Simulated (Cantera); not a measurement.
## Counterflow diffusion flame

A counterflow diffusion flame at 0.630 bar, nozzles 20 mm apart: fuel side C2H4 = 1 (molar parts) at 348 K, oxidiser side O2 : N2 = 0.25 : 0.75 (molar parts) at 700 K, fuel mass flux 1.4 times the oxidiser's; mixture-averaged transport, no radiation.

Cantera simulation using GRI-Mech 3.0 (53 species, 325 reactions); the numbers are that mechanism's predictions, not measurements. GRI-Mech 3.0 was tuned for natural gas; its chemistry of ethylene as a main component is partial and can be far from experiment. GRI-Mech 3.0 has no aromatics or soot, which form on the fuel side of real flames. The maximum strain rate includes the flame's own expansion and is several times the mean.

```
oxidiser flux (kg/m²/s)  max strain (1/s)  mean strain (1/s)  T max (K)  peak x OH  peak x H  peak x NO  peak x CO  peak x C2H2
-----------------------  ----------------  -----------------  ---------  ---------  --------  ---------  ---------  -----------
0.16                                  281               43.8       2397     0.0155   0.00968   0.000741      0.146        0.108
0.22                                  375               60.2       2381     0.0152    0.0101   0.000681      0.143        0.108
0.31                                  514               84.9       2368     0.0151    0.0105   0.000633      0.140        0.107
0.44                                  709                120       2354     0.0149    0.0110   0.000586      0.137        0.107
0.62                                  972                170       2338     0.0146    0.0114   0.000536      0.134        0.106
0.88                                 1340                241       2320     0.0142    0.0118   0.000482      0.131        0.105
1.2                                  1790                329       2301     0.0139    0.0120   0.000429      0.129        0.104
```
x: mole fraction; the columns are a selection and need not sum to one.
